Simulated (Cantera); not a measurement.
Input (Python, Cantera) and output of one run.

```python
import numpy as np
import cantera as ct

gas_names = """
    C CCL CCL2 CCL3 CCL4 CH CHCL CHCL3 CH2 CH2CL2 CH3 CH3CL CH4 C2 C2CL2 C2CL4 C2CL6 C2H C2HCL
    C2H2,acetylene C2H2,vinylidene C2H3,vinyl C2H4 C2H5 C2H6 C3 C3H3,propargyl C3H4,allene C3H4,propyne
    C3H4,cyclo- C3H5,allyl C3H6,propylene C3H6,cyclo- C3H7,n-propyl C3H7,i-propyl C3H8 C4 C4H2
    C4H4,1,3-cyclo- C4H6,butadiene C4H6,2-butyne C4H6,cyclo- C4H8,1-butene C4H8,cis2-buten
    C4H8,tr2-butene C4H8,isobutene C4H8,cyclo- C4H9,n-butyl C4H9,i-butyl C4H9,s-butyl C4H9,t-butyl
    C4H10,isobutane C4H10,n-butane C5 C5H6,1,3cyclo- C5H8,cyclo- C5H10,1-pentene C5H10,cyclo-
    C5H11,pentyl C5H11,t-pentyl C5H12,n-pentane C5H12,i-pentane CH3C(CH3)2CH3 C6H2 C6H5,phenyl C6H6
    C6H10,cyclo- C6H12,1-hexene C6H12,cyclo- C6H13,n-hexyl C7H7,benzyl C7H8 C7H14,1-heptene
    C7H15,n-heptyl C7H16,n-heptane C8H8,styrene C8H10,ethylbenz C8H16,1-octene C8H17,n-octyl
    C8H18,isooctane C8H18,n-octane C9H19,n-nonyl C10H8,naphthale C10H21,n-decyl C12H9,o-bipheny
    C12H10,bipheny CL CL2 H HCL H2
""".split()
cond_names = """
    C(gr) C6H6(L) C7H8(L) C8H18(L),n-octa
""".split()


def load(file, names, dense=False):
    # The tables refer to 1 bar. Condensed volumes are neglected.
    table = {s.name: s for s in ct.Species.list_from_file(file)}
    out = []
    for n in names:
        d = dict(table[n].input_data)
        d["thermo"] = dict(d["thermo"], **{"reference-pressure": 1e5})
        if dense:
            d["equation-of-state"] = {"model": "constant-volume", "density": "1e6 g/cm^3"}
        out.append(ct.Species.from_dict(d))
    return out


gas = ct.Solution(thermo="ideal-gas", species=load("nasa_gas.yaml", gas_names))
cond = {s.name: ct.Solution(thermo="fixed-stoichiometry", species=[s], name=s.name)
        for s in load("nasa_condensed.yaml", cond_names, dense=True)}
atoms = {
    'CCl4': {'C': 1, 'CL': 4},
    'CH4': {'C': 1, 'H': 4},
    'H2': {'H': 2},
}
top_T = {'C(gr)': 4500}  # K; cautious upper limits of use, not melting points


def equilibrate(T, P, feed):
    n = {}
    for name, mol in feed.items():
        for a, k in atoms[name].items():
            n[a] = n.get(a, 0.0) + k * mol
    gas.TPX = T, P, n
    mass = sum(n.values()) * gas.mean_molecular_weight
    gas.equilibrate("TP")
    valid = [c for c in cond.values() if c.min_temp <= T <= top_T.get(c.name, c.max_temp)]
    mix = ct.Mixture([(gas, mass / gas.mean_molecular_weight)] + [(c, 0.0) for c in valid])
    mix.T, mix.P = T, P
    mix.equilibrate("TP", solver="vcs", rtol=1e-11, max_steps=5000)
    return mix


results = []
feed = {'CCl4': 1, 'CH4': 0.016, 'H2': 0.087}  # mol
P = 20  # Pa
for T in [1850, 1950, 2050, 2150, 2250, 2350, 2450, 2550, 2650, 2750]:
    mix = equilibrate(T, P, feed)
    results.append((T, P, feed, dict(zip(mix.species_names, mix.species_moles))))
    x = sorted(zip(gas.X, gas.species_names), reverse=True)
    print(f"T = {T:g} K  P = {P:g} Pa  gas = {mix.phase_moles(0):.4g} mol")
    print("   x: " + "  ".join(f"{s} {v:.3e}" for v, s in x if v > 0.0001))
    print("   condensed (mol): " + ("  ".join(f"{mix.phase(i).name} {mix.phase_moles(i):.4g}"
          for i in range(1, mix.n_phases) if mix.phase_moles(i) > 1e-12) or "none"))
```

Result:

```
T = 1850 K  P = 20 Pa  gas = 3.996 mol
   x: CL 9.393e-01  HCL 5.949e-02  CL2 1.118e-03
   condensed (mol): C(gr) 1.016
T = 1950 K  P = 20 Pa  gas = 3.999 mol
   x: CL 9.400e-01  HCL 5.917e-02  CL2 4.804e-04  H 3.100e-04
   condensed (mol): C(gr) 1.016
T = 2050 K  P = 20 Pa  gas = 4.004 mol
   x: CL 9.404e-01  HCL 5.815e-02  H 1.178e-03  CL2 2.237e-04
   condensed (mol): C(gr) 1.016
T = 2150 K  P = 20 Pa  gas = 4.016 mol
   x: CL 9.408e-01  HCL 5.513e-02  H 3.813e-03  H2 1.635e-04  CL2 1.117e-04
   condensed (mol): C(gr) 1.016
T = 2250 K  P = 20 Pa  gas = 4.043 mol
   x: CL 9.414e-01  HCL 4.795e-02  H 1.017e-02  H2 3.748e-04
   condensed (mol): C(gr) 1.015
T = 2350 K  P = 20 Pa  gas = 4.09 mol
   x: CL 9.420e-01  HCL 3.582e-02  H 2.119e-02  H2 5.775e-04  C3 2.065e-04
   condensed (mol): C(gr) 1.013
T = 2450 K  P = 20 Pa  gas = 4.15 mol
   x: CL 9.416e-01  H 3.390e-02  HCL 2.228e-02  C3 1.123e-03  H2 5.695e-04  C 4.126e-04  C2 1.025e-04
   condensed (mol): C(gr) 0.9992
T = 2550 K  P = 20 Pa  gas = 4.217 mol
   x: CL 9.365e-01  H 4.365e-02  HCL 1.194e-02  C3 5.326e-03  C 1.632e-03  C2 4.954e-04  H2 3.916e-04
   condensed (mol): C(gr) 0.9366
T = 2650 K  P = 20 Pa  gas = 4.344 mol
   x: CL 9.150e-01  H 4.847e-02  C3 2.237e-02  C 5.816e-03  HCL 5.784e-03  C2 2.121e-03  H2 2.139e-04  C5 1.233e-04
   condensed (mol): C(gr) 0.6767
T = 2750 K  P = 20 Pa  gas = 4.625 mol
   x: CL 8.622e-01  C3 6.221e-02  H 4.854e-02  C 1.706e-02  C2 6.658e-03  HCL 2.582e-03  C5 4.068e-04  C2H 1.292e-04  H2 1.007e-04
   condensed (mol): none
```

These are equilibrium values from Cantera (NASA tables, ideal gas, pure condensed phases), not measurements of a reactor. The tables' values for CCl are old estimates; treat these amounts as uncertain.
